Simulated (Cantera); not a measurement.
Cantera run:

```python
import numpy as np
import cantera as ct

gas_names = [...]  # 148 gases of nasa_gas.yaml made of Al, C, H, N, O
cond_names = """
    AL(cr) AL(L) ALN(s) AL2O3(a) AL2O3(L) C(gr) C6H6(L) C7H8(L) C8H18(L),n-octa H2O(s) H2O(L)
""".split()


# ... load() reads the species with a 1 bar reference pressure and builds the phases ...
atoms = {
    'Al(CH3)3': {'AL': 1, 'C': 3, 'H': 9},
    'O2': {'O': 2},
    'N2': {'N': 2},
}
top_T = {'ALN(s)': 2750, 'C(gr)': 4500}  # K; cautious upper limits of use, not melting points


# ... equilibrate(T, P, feed) seeds the gas with the atoms and calls Mixture.equilibrate('TP', solver="vcs", rtol=1e-11, max_steps=5000) ...
results = []
P = 69  # Pa
for T in [1023, 1123, 1223, 1323, 1423, 1523, 1623, 1723, 1823, 1923, 2023, 2123, 2223]:
    for m in [24, 30, 36, 44, 53, 65, 79, 95, 120, 140, 170]:
        feed = {'Al(CH3)3': 1, 'O2': 1.2, 'N2': m}  # mol
        mix = equilibrate(T, P, feed)
        results.append((T, P, feed, dict(zip(mix.species_names, mix.species_moles))))

for T, P, feed, n in results:
    print(f"{T:7g} {feed['N2']:10.4g}  " + (" + ".join(c for c in cond_names if n.get(c, 0) > 1e-12) or "gas only"))
```

Result:

```
   1023         24  AL2O3(a) + C(gr)
   1023         30  AL2O3(a) + C(gr)
   1023         36  AL2O3(a) + C(gr)
   1023         44  AL2O3(a) + C(gr)
   1023         53  AL2O3(a) + C(gr)
   1023         65  AL2O3(a) + C(gr)
   1023         79  AL2O3(a) + C(gr)
   1023         95  AL2O3(a) + C(gr)
   1023        120  AL2O3(a) + C(gr)
   1023        140  AL2O3(a) + C(gr)
   1023        170  AL2O3(a) + C(gr)
   1123         24  AL2O3(a) + C(gr)
   1123         30  AL2O3(a) + C(gr)
   1123         36  AL2O3(a) + C(gr)
   1123         44  AL2O3(a) + C(gr)
   1123         53  AL2O3(a) + C(gr)
   1123         65  AL2O3(a) + C(gr)
   1123         79  AL2O3(a) + C(gr)
   1123         95  AL2O3(a) + C(gr)
   1123        120  AL2O3(a) + C(gr)
   1123        140  AL2O3(a) + C(gr)
   1123        170  AL2O3(a) + C(gr)
   1223         24  AL2O3(a) + C(gr)
   1223         30  ALN(s) + AL2O3(a) + C(gr)
   1223         36  ALN(s) + AL2O3(a) + C(gr)
   1223         44  ALN(s) + AL2O3(a) + C(gr)
   1223         53  ALN(s) + AL2O3(a) + C(gr)
   1223         65  ALN(s) + AL2O3(a) + C(gr)
   1223         79  ALN(s) + AL2O3(a) + C(gr)
   1223         95  ALN(s) + C(gr)
   1223        120  ALN(s) + C(gr)
   1223        140  ALN(s) + C(gr)
   1223        170  ALN(s) + C(gr)
   1323         24  ALN(s) + C(gr)
   1323         30  ALN(s) + C(gr)
   1323         36  ALN(s) + C(gr)
   1323         44  ALN(s) + C(gr)
   1323         53  ALN(s) + C(gr)
   1323         65  ALN(s) + C(gr)
   1323         79  ALN(s) + C(gr)
   1323         95  ALN(s) + C(gr)
   1323        120  ALN(s) + C(gr)
   1323        140  ALN(s) + C(gr)
   1323        170  ALN(s) + C(gr)
   1423         24  ALN(s) + C(gr)
   1423         30  ALN(s) + C(gr)
   1423         36  ALN(s) + C(gr)
   1423         44  ALN(s) + C(gr)
   1423         53  ALN(s) + C(gr)
   1423         65  ALN(s) + C(gr)
   1423         79  ALN(s) + C(gr)
   1423         95  ALN(s) + C(gr)
   1423        120  ALN(s) + C(gr)
   1423        140  ALN(s) + C(gr)
   1423        170  ALN(s) + C(gr)
   1523         24  ALN(s) + C(gr)
   1523         30  ALN(s) + C(gr)
   1523         36  ALN(s) + C(gr)
   1523         44  ALN(s) + C(gr)
   1523         53  ALN(s) + C(gr)
   1523         65  ALN(s) + C(gr)
   1523         79  ALN(s) + C(gr)
   1523         95  ALN(s) + C(gr)
   1523        120  ALN(s) + C(gr)
   1523        140  ALN(s) + C(gr)
   1523        170  ALN(s) + C(gr)
   1623         24  ALN(s) + C(gr)
   1623         30  ALN(s) + C(gr)
   1623         36  ALN(s) + C(gr)
   1623         44  ALN(s) + C(gr)
   1623         53  ALN(s) + C(gr)
   1623         65  ALN(s) + C(gr)
   1623         79  ALN(s) + C(gr)
   1623         95  ALN(s) + C(gr)
   1623        120  ALN(s) + C(gr)
   1623        140  ALN(s) + C(gr)
   1623        170  ALN(s) + C(gr)
   1723         24  ALN(s) + C(gr)
   1723         30  ALN(s) + C(gr)
   1723         36  ALN(s) + C(gr)
   1723         44  ALN(s) + C(gr)
   1723         53  ALN(s) + C(gr)
   1723         65  ALN(s) + C(gr)
   1723         79  ALN(s) + C(gr)
   1723         95  ALN(s) + C(gr)
   1723        120  ALN(s) + C(gr)
   1723        140  ALN(s) + C(gr)
   1723        170  ALN(s) + C(gr)
   1823         24  C(gr)
   1823         30  C(gr)
   1823         36  C(gr)
   1823         44  C(gr)
   1823         53  C(gr)
   1823         65  C(gr)
   1823         79  C(gr)
   1823         95  C(gr)
   1823        120  C(gr)
   1823        140  C(gr)
   1823        170  C(gr)
   1923         24  C(gr)
   1923         30  C(gr)
   1923         36  C(gr)
   1923         44  C(gr)
   1923         53  C(gr)
   1923         65  C(gr)
   1923         79  C(gr)
   1923         95  C(gr)
   1923        120  C(gr)
   1923        140  C(gr)
   1923        170  C(gr)
   2023         24  C(gr)
   2023         30  C(gr)
   2023         36  C(gr)
   2023         44  C(gr)
   2023         53  C(gr)
   2023         65  C(gr)
   2023         79  C(gr)
   2023         95  C(gr)
   2023        120  C(gr)
   2023        140  C(gr)
   2023        170  C(gr)
   2123         24  C(gr)
   2123         30  C(gr)
   2123         36  C(gr)
   2123         44  C(gr)
   2123         53  C(gr)
   2123         65  C(gr)
   2123         79  C(gr)
   2123         95  C(gr)
   2123        120  C(gr)
   2123        140  C(gr)
   2123        170  C(gr)
   2223         24  C(gr)
   2223         30  C(gr)
   2223         36  C(gr)
   2223         44  C(gr)
   2223         53  C(gr)
   2223         65  C(gr)
   2223         79  C(gr)
   2223         95  C(gr)
   2223        120  gas only
   2223        140  gas only
   2223        170  gas only
```

These are equilibrium values from Cantera (NASA tables, ideal gas, pure condensed phases), not measurements of a reactor. The feed counts by its element totals alone. Mutual solubility and eutectic melting of coexisting phases are not modelled. Condensed phases not in the tables: aluminium oxynitride.
